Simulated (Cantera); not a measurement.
A perfectly stirred reactor is fed with 6.70 % C2H6, 19.6 % O2, 73.7 % N2, at 58000 Pa; it is adiabatic with a 400 K inlet, and is followed from long to short residence time, starting on the burning branch (τ in s: 0.19, 0.06, 0.019, 0.0058, 0.0018, 0.00056, 0.00017, 5.4e-05, 1.7e-05, 5.2e-06).

Detailed kinetics in Cantera: GRI-Mech 3.0 (53 species, 325 reactions).

Q: Predict: blow-out, bracketed by the residence times tried; x(C2H6) at τ = 0.190 s; x(O2) at τ = 0.190 s; x(CH2CO) at τ = 0.190 s; x(HCN) at τ = 0.190 s; x(C2H4) at τ = 0.190 s; x(C2H6) at τ = 0.560 ms; x(O2) at τ = 0.560 ms; x(CH2CO) at τ = 0.560 ms; x(HCN) at τ = 0.560 ms; x(C2H4) at τ = 0.560 ms.

A: blow-out, bracketed by the residence times tried: burning at 0.170 ms, out at 54.0 µs
x(C2H6) at τ = 0.190 s: 2.11e-7
x(O2) at τ = 0.190 s: 0.000676
x(CH2CO) at τ = 0.190 s: 8.01e-8
x(HCN) at τ = 0.190 s: 1.09e-6
x(C2H4) at τ = 0.190 s: 3.39e-7
x(C2H6) at τ = 0.560 ms: 4.29e-5
x(O2) at τ = 0.560 ms: 0.00849
x(CH2CO) at τ = 0.560 ms: 9.76e-6
x(HCN) at τ = 0.560 ms: 8.99e-6
x(C2H4) at τ = 0.560 ms: 2.59e-5
